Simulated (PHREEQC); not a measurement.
## Reverse-osmosis permeate (model solution)

Synthetic water in mg/kgw, 25 °C, pH 6.03, pe -0.7:

```
constituent          mg/kgw
------------------  -------
Na                        2
K                    0.0772
Ca                    0.606
Mg                     1.31
Cl                    0.912
S(6) as SO4            6.38
Alkalinity as HCO3     3.87
Sr                   0.0871
F                   0.00244
Zn                   0.0026
Mn(2)                 0.364
Br                    0.211
B                   0.00214
```

Valence states are taken as typed.

Model: ion-association model, wateq4f.dat, run in PHREEQC.

Each row changes one thing in this solution. This is a speciation only: nothing precipitates in the calculation.

```
case                                               CO2 (mol/kgw)  HCO3- (mol/kgw)  MgSO4 (mol/kgw)  CaSO4 (mol/kgw)  MnSO4 (mol/kgw)  MgHCO3+ (mol/kgw)  SI of Rhodochrosite (MnCO3)  SI of Celestite (SrSO4)
-------------------------------------------------  -------------  ---------------  ---------------  ---------------  ---------------  -----------------  ---------------------------  -----------------------
as made                                                 0.000132          6.43e-5          6.84e-7          1.64e-7          6.37e-8            3.66e-8                        -2.59                    -3.64
temperature from 25 to 10 °C at the same typed pH       0.000171          6.43e-5          4.61e-7          1.43e-7          4.76e-8            3.54e-8                        -2.81                    -3.63
pH from 6.03 to 6.53 at the same alkalinity              4.13e-5          6.36e-5          6.84e-7          1.64e-7          6.37e-8            3.62e-8                        -2.10                    -3.64
all concentrations times 4 at the same typed pH         0.000510         0.000254          8.75e-6          2.10e-6          8.13e-7            5.18e-7                        -1.45                    -2.53
F from 0.00244 to 0.00488 mg/kgw                        0.000132          6.43e-5          6.84e-7          1.64e-7          6.37e-8            3.66e-8                        -2.59                    -3.64
pH from 6.03 to 5.5 at the same alkalinity              0.000463          6.66e-5          6.84e-7          1.64e-7          6.37e-8            3.79e-8                        -3.11                    -3.64
```

Species that the database lacks are ignored. At this temperature some constants are extrapolated from 25 °C, and those without enthalpy data are left unchanged. Real BF4- forms and hydrolyses slowly; the run takes it at equilibrium.
